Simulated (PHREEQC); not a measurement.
Part of a PHREEQC output (ion-association model, wateq4f.dat) (species under 1e-09 mol/kgw left out):

```
Initial solution 1.

-----------------------------Solution composition------------------------------

	Elements           Molality       Moles

	B                 9.400e-04   9.400e-04
	Cl                4.000e-02   4.000e-02
	F                 3.760e-03   3.760e-03
	Pb                2.000e-02   2.000e-02

----------------------------Description of solution----------------------------

                                       pH  =   2.905      Charge balance
                                       pe  =   4.000
                        Activity of water  =   0.999
                 Ionic strength (mol/kgw)  =   4.587e-02
                       Mass of water (kg)  =   1.000e+00
                 Total alkalinity (eq/kg)  =  -3.760e-03
                       Temperature (°C)  =  25.00
                  Electrical balance (eq)  =   4.502e-16
 Percent error, 100*(Cat-|An|)/(Cat+|An|)  =   0.00
                               Iterations  =   9
                                  Total H  = 1.110177e+02
                                  Total O  = 5.550837e+01

----------------------------Distribution of species----------------------------

                                               Log       Log       Log    mole V
   Species          Molality    Activity  Molality  Activity     Gamma  cm³/mol

   H+              1.451e-03   1.244e-03    -2.838    -2.905    -0.067      0.00
   H2O             5.551e+01   9.990e-01     1.744    -0.000     0.000     18.07
B             9.400e-04
   H3BO3           6.792e-04   6.864e-04    -3.168    -3.163     0.005     (0)
   BF4-            1.844e-04   1.489e-04    -3.734    -3.827    -0.093     (0)
   BF3OH-          4.148e-05   3.349e-05    -4.382    -4.475    -0.093     (0)
   BF2(OH)2-       3.467e-05   2.799e-05    -4.460    -4.553    -0.093     (0)
   BF(OH)3-        2.965e-07   2.394e-07    -6.528    -6.621    -0.093     (0)
Cl            4.000e-02
   Cl-             3.219e-02   2.635e-02    -1.492    -1.579    -0.087     (0)
   PbCl+           7.296e-03   6.028e-03    -2.137    -2.220    -0.083     (0)
   PbCl2           2.490e-04   2.517e-04    -3.604    -3.599     0.005     (0)
   PbCl3-          6.375e-06   5.267e-06    -5.195    -5.278    -0.083     (0)
   PbCl4-2         1.426e-07   6.641e-08    -6.846    -7.178    -0.332     (0)
F             3.760e-03
   HF              1.618e-03   1.635e-03    -2.791    -2.787     0.005     (0)
   F-              1.072e-03   8.761e-04    -2.970    -3.057    -0.088     (0)
   BF4-            1.844e-04   1.489e-04    -3.734    -3.827    -0.093     (0)
   PbF+            1.084e-04   8.954e-05    -3.965    -4.048    -0.083     (0)
   BF3OH-          4.148e-05   3.349e-05    -4.382    -4.475    -0.093     (0)
   BF2(OH)2-       3.467e-05   2.799e-05    -4.460    -4.553    -0.093     (0)
   H2F2            6.892e-06   6.965e-06    -5.162    -5.157     0.005     (0)
   HF2-            6.725e-06   5.496e-06    -5.172    -5.260    -0.088     (0)
   PbF2            1.585e-06   1.602e-06    -5.800    -5.795     0.005     (0)
   BF(OH)3-        2.965e-07   2.394e-07    -6.528    -6.621    -0.093     (0)
   PbF3-           1.231e-08   1.017e-08    -7.910    -7.993    -0.083     (0)
Pb            2.000e-02
   Pb+2            1.234e-02   5.747e-03    -1.909    -2.241    -0.332     (0)
   PbCl+           7.296e-03   6.028e-03    -2.137    -2.220    -0.083     (0)
   PbCl2           2.490e-04   2.517e-04    -3.604    -3.599     0.005     (0)
   PbF+            1.084e-04   8.954e-05    -3.965    -4.048    -0.083     (0)
   PbCl3-          6.375e-06   5.267e-06    -5.195    -5.278    -0.083     (0)
   PbF2            1.585e-06   1.602e-06    -5.800    -5.795     0.005     (0)
   PbCl4-2         1.426e-07   6.641e-08    -6.846    -7.178    -0.332     (0)
   PbOH+           1.089e-07   8.998e-08    -6.963    -7.046    -0.083     (0)
   Pb2OH+3         6.458e-08   1.158e-08    -7.190    -7.936    -0.747     (0)
   PbF3-           1.231e-08   1.017e-08    -7.910    -7.993    -0.083     (0)

------------------------------Saturation indices-------------------------------

  Phase               SI** log IAP   log K(298 K,   1 atm)

  Cotunnite        -0.63     -5.40   -4.77  PbCl2
  H2(g)           -13.81    -16.96   -3.15  H2
  H2O(g)           -1.51     -0.00    1.51  H2O
  Litharge         -9.15      3.57   12.72  PbO
  Massicot         -9.34      3.57   12.91  PbO
  Matlockite        2.55     -6.88   -9.43  PbClF
  Minium          -49.17     24.52   73.69  Pb3O4
  O2(g)           -55.57    -58.46   -2.89  O2
  Pb(BO2)2        -10.37     -2.76    7.61  Pb(BO2)2
  Pb(OH)2          -4.58      3.57    8.15  Pb(OH)2
  Pb2O(OH)2       -19.06      7.14   26.20  PbO:Pb(OH)2
  Pb2O3           -40.09     20.95   61.04  Pb2O3
  PbF2             -0.92     -8.36   -7.44  PbF2
  PbMetal         -14.51    -10.24    4.27  Pb
  PbO:0.3H2O       -9.41      3.57   12.98  PbO:0.33H2O
  Plattnerite     -31.92     17.38   49.30  PbO2

**For a gas, SI = log10(fugacity). Fugacity = pressure * phi / 1 atm.
  For ideal gases, phi = 1.
```

**Question.** What share of the Cl does its main species hold, and what mean charge does dissolved Cl carry?

**Answer.** Cl- holds 80 % of the Cl; over all its species the charge per Cl is -0.62.

No solid was allowed to form. Saturation is exceeded, for instance for Matlockite; the values hold only as long as no solid forms. Real BF4- forms and hydrolyses slowly; the run takes it at equilibrium. Rows of some solids may be left out of the saturation table. The pe isn't typed and stays at its default of 4, so the indices of metals, sulfur and redox gases mean little.
